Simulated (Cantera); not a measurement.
Cantera run:

```python
import numpy as np
import cantera as ct

gas_names = """
    N2 CL2
""".split()
cond_names = """
    Li(L) LiCL(s) Li3N(s)
""".split()


# ... load() reads the species with a 1 bar reference pressure and builds the phases ...
species = {s.name: s for s in load("nasa_gas.yaml", gas_names) + load("nasa_condensed.yaml", cond_names)}
T = 875
g = {n: (s.thermo.h(T) - T * s.thermo.s(T)) / (ct.gas_constant * T * np.log(10)) for n, s in species.items()}
valid = cond_names  # the entries whose range holds T


def stable(la, lb):
    # potentials (over RT ln 10) of the two non-metals from log10 p(N2) and log10 p(CL2) in bar
    mu = {}
    mu["N"] = (g["N2"] + la) / 2
    mu["Cl"] = (g["CL2"] + lb) / 2
    cost = {}
    for n in valid:
        c = species[n].composition
        cost[n] = (g[n] - sum(c.get(e, 0) * m for e, m in mu.items())) / c["Li"]
    return min(cost, key=cost.get)


results = []
for lb in [0, -3.7, -7.3, -11, -14.7, -18.3, -22, -25.7, -29.3, -33, -36.7, -40.3, -44]:
    row = [stable(la, lb) for la in [-19, -17.9, -16.8, -15.7, -14.6, -13.4, -12.3, -11.2, -10.1, -9, -7.9, -6.8, -5.7, -4.6, -3.4, -2.3, -1.2, -0.1, 1]]
    results.append(row)
    print(f"{lb:6.1f}  " + " ".join(f"{valid.index(n):x}" for n in row))
print("key: " + ", ".join(f"{i:x} {n}" for i, n in enumerate(valid)))
```

Output:

```
   0.0  1 1 1 1 1 1 1 1 1 1 1 1 1 1 1 1 1 1 1
  -3.7  1 1 1 1 1 1 1 1 1 1 1 1 1 1 1 1 1 1 1
  -7.3  1 1 1 1 1 1 1 1 1 1 1 1 1 1 1 1 1 1 1
 -11.0  1 1 1 1 1 1 1 1 1 1 1 1 1 1 1 1 1 1 1
 -14.7  1 1 1 1 1 1 1 1 1 1 1 1 1 1 1 1 1 1 1
 -18.3  1 1 1 1 1 1 1 1 1 1 1 1 1 1 1 1 1 1 1
 -22.0  1 1 1 1 1 1 1 1 1 1 1 1 1 1 1 1 1 1 1
 -25.7  1 1 1 1 1 1 1 1 1 1 1 1 1 1 1 1 1 1 1
 -29.3  1 1 1 1 1 1 1 1 1 1 1 1 1 1 1 1 1 1 1
 -33.0  1 1 1 1 1 1 1 1 1 1 1 1 1 1 1 1 1 1 1
 -36.7  1 1 1 1 1 1 1 1 1 1 1 1 1 1 1 1 1 1 1
 -40.3  0 0 0 0 0 0 0 0 0 0 0 0 2 2 2 2 2 2 2
 -44.0  0 0 0 0 0 0 0 0 0 0 0 0 2 2 2 2 2 2 2
key: 0 Li(L), 1 LiCL(s), 2 Li3N(s)
```

Source: NASA polynomial tables (part measured, part estimated), evaluated in Cantera.
